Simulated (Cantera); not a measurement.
# Equilibrium for roasting and sulfation: FeS2 + SO2 + N2 + O2

Charge: 1 mol FeS2, a varied amount of SO2, 1.1 mol N2, 0.9 mol O2, at 1.00 bar.

Cantera equilibrium calculation (NASA polynomials, part measured and part estimated; ideal gas, pure solids and liquids). Candidate condensed phases: Fe, FeO, FeS, FeSO4, FeS2, Fe2O3, Fe2(SO4)3, Fe3O4, S; 19 gas species. Metal and sulfide melt together well below either melting point, which pure phases cannot show. Mutual solubility and eutectic melting of coexisting phases are not modelled. The tables' stoichiometric FeO is somewhat more stable than real wüstite, so its field is too wide. FeO, FeS: taken at fixed stoichiometry. Kinetics and transport are ignored.

Stable condensed phases:

```
T in K \ n(SO2) in mol
         0.61 0.74 0.91  1.1  1.4  1.7  2.1  2.5  3.1  3.8
   1648     A    A    A    A    A    A    A    A    A    B
   1623     A    A    A    A    A    A    A    A    A    B
   1598     A    A    A    A    A    A    A    A    A    A
   1573     A    A    A    A    A    A    A    A    A    A
   1548     A    A    A    A    A    A    A    A    A    A
   1523     A    A    A    A    A    A    A    A    A    A
   1498     A    A    A    A    A    A    A    A    A    A
   1473     A    A    A    A    A    A    A    A    A    A
   1448     A    A    A    A    A    A    A    A    A    A
   1423     A    A    A    C    C    C    C    C    C    C
   1398     C    C    C    C    C    C    C    C    C    C
   1373     C    C    C    C    C    C    C    C    C    C
   1348     C    C    C    C    C    C    C    C    C    C
```

A: FeO + FeS; B: FeO; C: FeS + Fe3O4.
